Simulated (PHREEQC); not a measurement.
0.18 g of hydrous ferric oxide (600 m²/g; 0.2 weak and 0.005 strong sites per Fe, Dzombak-Morel constants, diffuse double layer) in 1 kg of water with 0.1 mol/kgw of an inert sodium salt and 0.00046 mol/kgw BaCl2 and 2.1e-06 mol/kgw MgCl2, at 25 °C; the pH is set by adding NaOH or the inert anion's acid. O2 is buffered at 0.21 atm. CO2 from the air is kept out. Precipitation was switched off in this run.

Base run: PHREEQC, ion-association model, wateq4f.dat. Each further column changes one thing. The table gives Ba sorbed (%).

```tsv
pH	base	no electrostatic term (-no_edl)	background salt from 0.1 to 0.01 mol/kgw	oxide from 0.18 to 0.9 g/kgw	8.4e-05 mol/kgw ZnSO4 added
3	0.0	0.0	0.0	0.0	0.0
3.75	0.0	0.0	0.0	0.0	0.0
4.88	0.0	0.4	0.0	0.0	0.0
5.62	0.0	1.1	0.0	0.1	0.0
6.38	0.2	1.9	0.1	0.8	0.0
7.12	1.0	2.1	1.0	4.9	0.0
8.25	2.3	2.3	2.4	11.3	0.2
9	4.7	2.5	6.8	21.6	1.6
```

The oxide is taken as insoluble; below pH 4 it would dissolve. In at least one series the solution becomes supersaturated in solids that the run did not let form, among them Barite.
